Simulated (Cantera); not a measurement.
A freely propagating, adiabatic, planar premixed flame of 9.51 % C2H4, 19.0 % O2, 71.5 % N2, equivalence ratio 1.5, unburnt at 673 K and 1000000 Pa; unity-Lewis-number transport, grid criteria slope 0.08 and curve 0.16, no radiation.

Cantera simulation using GRI-Mech 3.0 (53 species, 325 reactions); the numbers are that mechanism's predictions, not measurements. GRI-Mech 3.0 was tuned for natural gas; its chemistry of ethylene as a main component is partial and can be far from experiment. Unity Lewis numbers drop preferential diffusion, which matters most where H2 and H carry the flame. Burning velocities carry a grid error of a few per cent, more on coarse grids.

x: mole fraction of selected species; z is measured from the peak of heat release.

```
z (mm)    T (K)  u (m/s)    x C2H4      x O2    x CH2O  x C2H6       x H    x C2H
--------  -----  -------  --------  --------  --------  ------  --------  -------
-0.0934     673     1.52    0.0950     0.190   1.73e-6     ___     <1e-8    <1e-8
-0.0622     675     1.52    0.0949     0.190   1.17e-5     ___     <1e-8    <1e-8
-0.0467     680     1.53    0.0946     0.189   4.53e-5     ___     <1e-8    <1e-8
-0.0311     714     1.61    0.0923     0.186  0.000240     ___     <1e-8    <1e-8
-0.0156     989     2.27    0.0732     0.154   0.00156     ___   5.18e-6    <1e-8
-0.00778   1376     3.23    0.0452     0.109   0.00230     ___  0.000270  1.62e-7
0          1791     4.34    0.0166    0.0614   0.00116     ___   0.00164  4.57e-6
0.00778    2078     5.13   0.00341    0.0302  0.000352     ___   0.00388  1.79e-5
0.0156     2243     5.57  0.000414    0.0138  0.000145     ___   0.00600  2.10e-5
0.0311     2363     5.87   4.47e-6   0.00300   2.70e-5     ___   0.00755  5.88e-6
0.0622     2412     5.98   2.38e-8  0.000429   1.35e-6   <1e-8   0.00637  2.93e-7
0.124      2438     6.04     <1e-8  0.000128   5.94e-8   <1e-8   0.00418    <1e-8
0.249      2454     6.07     <1e-8   4.81e-5   2.54e-8   <1e-8   0.00260    <1e-8
```

Task: Some entries are withheld; supply them.

Result: 
- -0.0934, x C2H6: 8.55e-8
- -0.0622, x C2H6: 5.78e-7
- -0.0467, x C2H6: 2.27e-6
- -0.0311, x C2H6: 1.26e-5
- -0.0156, x C2H6: 0.000102
- -0.00778, x C2H6: 0.000195
- 0, x C2H6: 0.000104
- 0.00778, x C2H6: 1.86e-5
- 0.0156, x C2H6: 2.13e-6
- 0.0311, x C2H6: 4.25e-8
